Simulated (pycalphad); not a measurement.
**Phase fractions of Al-17.88Si-0.84C (at.%)**

All values are pycalphad results on the COST 507 light-alloy database (1999) (1 atm), not direct measurements. These are 1990s assessments: newer ones move some temperatures and phases. Amounts are mole fractions of atoms.

| T (°C) | liquid | AL8SIC7 | AL4SIC4 | CSI | diamond (Si) | fcc |
|---|---|---|---|---|---|---|
| 1577 | 0.990 | 0.010 | - | - | - | - |
| 1527 | 0.987 | 0.013 | - | - | - | - |
| 1477 | 0.985 | - | 0.015 | - | - | - |
| 1427 | 0.983 | - | 0.017 | - | - | - |
| 1377 | 0.982 | - | 0.018 | - | - | - |
| 1327 | 0.982 | - | 0.018 | - | - | - |
| 1277 | 0.981 | - | 0.019 | - | - | - |
| 1227 | 0.981 | - | 0.019 | - | - | - |
| 1177 | 0.981 | - | 0.019 | - | - | - |
| 1127 | 0.981 | - | 0.019 | - | - | - |
| 1077 | 0.981 | - | 0.019 | - | - | - |
| 1027 | 0.981 | - | 0.019 | - | - | - |
| 977 | 0.981 | - | 0.019 | - | - | - |
| 927 | 0.981 | - | 0.019 | - | - | - |
| 877 | 0.981 | - | 0.019 | - | - | - |
| 827 | 0.981 | - | 0.019 | - | - | - |
| 777 | 0.982 | - | 0.014 | 0.004 | - | - |
| 727 | 0.983 | - | - | 0.017 | - | - |
| 677 | 0.983 | - | - | 0.017 | - | - |
| 627 | 0.958 | - | - | 0.017 | 0.025 | - |
| 577 | - | - | 0.019 | - | 0.165 | 0.817 |
| 527 | - | - | 0.019 | - | 0.169 | 0.812 |
| 477 | - | - | 0.019 | - | 0.172 | 0.809 |
| 427 | - | - | 0.019 | - | 0.174 | 0.807 |
| 377 | - | 0.019 | - | - | 0.176 | 0.805 |
| 327 | - | 0.019 | - | - | 0.177 | 0.804 |
| 277 | - | 0.019 | - | - | 0.177 | 0.804 |
| 227 | - | 0.019 | - | - | 0.177 | 0.803 |

Database names, with the compositions (at.%) that they take in these runs: AL8SIC7: Al 50 C 44 Si 6; AL4SIC4: Al 44 C 44 Si 11; CSI: Si 50 C 50.
